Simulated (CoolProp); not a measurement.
Values from CoolProp's reference Helmholtz-energy equation of state, Akasaka 2012.

For CF3OCH3 (HFE-143m), give the phase and the Z, fugacity coefficient at 420 K and 831 kPa.


- 420 K and 831 kPa: gas; Z 0.941, fugacity coefficient 0.943
